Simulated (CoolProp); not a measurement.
100 sccm (0 °C, 1 atm) of nitrogen bubbles through liquid n-dodecane at 341.8 K and leaves saturated at a total pressure of 0.00558 MPa (ideal gas phase). Each further row changes one setting.

Values from CoolProp's reference Helmholtz-energy equation of state, Lemmon 2004. It is a short technical equation, of lower accuracy than the large ones.

| case | vapour pressure (kPa) | mole fraction of vapour | delivery (mg/min) | delivery (sccm) | change of delivery for a bath 1 K warmer (%) |
|---|---|---|---|---|---|
| as stated | 0.385 | 0.0690 | ___ | ___ | 6.6 |
| bath temperature 346.8 K | 0.515 | ___ | 77.3 | ___ | 6.5 |
| total pressure 0.0112 MPa | 0.385 | ___ | 27.1 | 3.56 | ___ |

**Question.** Some entries are withheld; supply them.

**Answer.** 
- as stated, delivery (mg/min): 56.3
- as stated, delivery (sccm): 7.41
- bath temperature 346.8 K, mole fraction of vapour: 0.0923
- bath temperature 346.8 K, delivery (sccm): 10.2
- total pressure 0.0112 MPa, mole fraction of vapour: 0.0344
- total pressure 0.0112 MPa, change of delivery for a bath 1 K warmer (%): 6.3
